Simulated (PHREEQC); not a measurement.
Part of a PHREEQC output (ion-association model, wateq4f.dat) (species under 1e-09 mol/kgw left out):

```
Initial solution 1.

-----------------------------Solution composition------------------------------

	Elements           Molality       Moles

	As(5)             2.000e-03   2.000e-03

----------------------------Description of solution----------------------------

                                       pH  =   2.822      Charge balance
                                       pe  =   4.000
                        Activity of water  =   1.000
                 Ionic strength (mol/kgw)  =   1.570e-03
                       Mass of water (kg)  =   1.000e+00
                 Total alkalinity (eq/kg)  =  -2.000e-03
                       Temperature (°C)  =  20.00
                  Electrical balance (eq)  =   2.163e-16
 Percent error, 100*(Cat-|An|)/(Cat+|An|)  =   0.00
                               Iterations  =  10
                                  Total H  = 1.110184e+02
                                  Total O  = 5.551422e+01

----------------------------Distribution of species----------------------------

                                               Log       Log       Log    mole V
   Species          Molality    Activity  Molality  Activity     Gamma  cm³/mol

   H+              1.570e-03   1.506e-03    -2.804    -2.822    -0.018      0.00
   H2O             5.551e+01   9.999e-01     1.744    -0.000     0.000     18.05
As(5)         2.000e-03
   H2AsO4-         1.570e-03   1.503e-03    -2.804    -2.823    -0.019     (0)
   H3AsO4          4.301e-04   4.302e-04    -3.366    -3.366     0.000     (0)
   HAsO4-2         8.043e-08   6.749e-08    -7.095    -7.171    -0.076     (0)

------------------------------Saturation indices-------------------------------

  Phase               SI** log IAP   log K(293 K,   1 atm)

  As2O5(cr)       -15.06     -6.73    8.32  As2O5
  H2(g)           -13.64    -16.77   -3.13  H2
  H2O(g)           -1.64     -0.00    1.64  H2O
  O2(g)           -57.62    -60.48   -2.85  O2

**For a gas, SI = log10(fugacity). Fugacity = pressure * phi / 1 atm.
  For ideal gases, phi = 1.
```

### Question
What share of the As does its main species hold, and what mean charge does dissolved As carry?

### Answer
H2AsO4- holds 78 % of the As; over all its species the charge per As is -0.79.

No solid was allowed to form. Rows of some solids may be left out of the saturation table. The pe isn't typed and stays at its default of 4, so the indices of metals, sulfur and redox gases mean little.
